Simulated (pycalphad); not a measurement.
An equivalent pycalphad script:

```python
from pycalphad import Database, equilibrium, calculate, variables as v
import numpy as np
db = Database('COST507.tdb')
comps = ['AL', 'N', 'VA']
phases = ['ALN', 'FCC_A1', 'GAS', 'LIQUID']
eq = equilibrium(db, comps, phases, {v.X('N'): 0.45, v.T: np.arange(2900, 499, -50), v.P: 101325, v.N: 1}, output=['HM', 'SM'])
```

All values are pycalphad results on the COST 507 light-alloy database (1999) (1 atm), not direct measurements. The database dates from 1999; later assessments differ in places, in temperatures and in the compounds included. Amounts are mole fractions of atoms. Diffusion is slow at the low end, where real alloys seldom reach equilibrium.

Results at three of the temperatures:

```
T = 2300.00 K, P = 101325 Pa, N = 1 mol of atoms
G = -231715 J/mol, H = -92949 J/mol, S = 60.33 J/(mol K)  (SER reference)
chemical potentials (J/mol): Al -157962, N -321857
phase             fraction      x(Al)       x(N)
ALN                 0.8997     0.5000     0.5000
LIQUID              0.1003     0.9986     0.0014
```

```
T = 1600.00 K, P = 101325 Pa, N = 1 mol of atoms
G = -192589 J/mol, H = -111135 J/mol, S = 50.91 J/(mol K)  (SER reference)
chemical potentials (J/mol): Al -91687, N -315912
phase             fraction      x(Al)       x(N)
ALN                 0.8998     0.5000     0.5000
LIQUID              0.1002     0.9992   0.000814
```

```
T = 650.00 K, P = 101325 Pa, N = 1 mol of atoms
G = -153748 J/mol, H = -135897 J/mol, S = 27.46 J/(mol K)  (SER reference)
chemical potentials (J/mol): Al -22376, N -314314
phase             fraction      x(Al)       x(N)
ALN                 0.9000     0.5000     0.5000
FCC_A1              0.1000     1.0000      1e-14
```

Changes of the phase set, refined by bisection:

```csv
T (K),phases above,phases below
2721.5,GAS,GAS + LIQUID
2707.8,GAS + LIQUID,ALN + LIQUID
933.3,ALN + LIQUID,ALN + FCC_A1
```

Database names, with the compositions (at.%) that they take in these runs: ALN: Al 50 N 50. FCC_A1 is fcc.
